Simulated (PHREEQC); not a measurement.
Na2CO3 is added in steps, without added water, to 1 kg of water holding 0.014 mol/kgw NaH2PO4, 0.0017 mol/kgw KOH and 0.0023 mol/kgw KCl, at 4.3 °C. Oxygen is held at 0.21 atm. CO2 from the air is kept out. The run lets Halite, Nahcolite, Natron precipitate or redissolve, and no other solid.

Base run: PHREEQC, ion-association model, wateq4f.dat. Each further column changes one thing. The table gives pH.

```csv
Na2CO3 added (mol),base,NaH2PO4 from 0.014 to 0.007 mol/kgw,NaH2PO4 from 0.014 to 0.0028 mol/kgw,0.00083 mol/kgw NH4BF4 added,no solid may form
0,6.22,6.62,7.33,…,6.22
0.001875,6.70,7.18,10.21,6.33,6.70
0.004687,7.07,8.13,10.78,…,7.07
0.006562,7.29,9.71,…,7.04,7.29
0.008438,7.53,10.08,…,7.24,7.53
0.01031,7.87,10.27,11.08,…,7.87
0.01312,9.16,…,11.15,…,9.16
0.015,9.60,10.51,11.18,8.67,9.60
```

Task: Complete the blanks.

Result: 
- 0, 0.00083 mol/kgw NH4BF4 added: 3.87
- 0.004687, 0.00083 mol/kgw NH4BF4 added: 6.82
- 0.006562, NaH2PO4 from 0.014 to 0.0028 mol/kgw: 10.92
- 0.008438, NaH2PO4 from 0.014 to 0.0028 mol/kgw: 11.01
- 0.01031, 0.00083 mol/kgw NH4BF4 added: 7.46
- 0.01312, NaH2PO4 from 0.014 to 0.007 mol/kgw: 10.44
- 0.01312, 0.00083 mol/kgw NH4BF4 added: 7.95

H3PO4, which wateq4f.dat lacks, is added to it with the constant of phreeqc.dat. At this temperature some constants are extrapolated from 25 °C, and those without enthalpy data are left unchanged. Real BF4- forms and hydrolyses slowly; the run takes it at equilibrium.
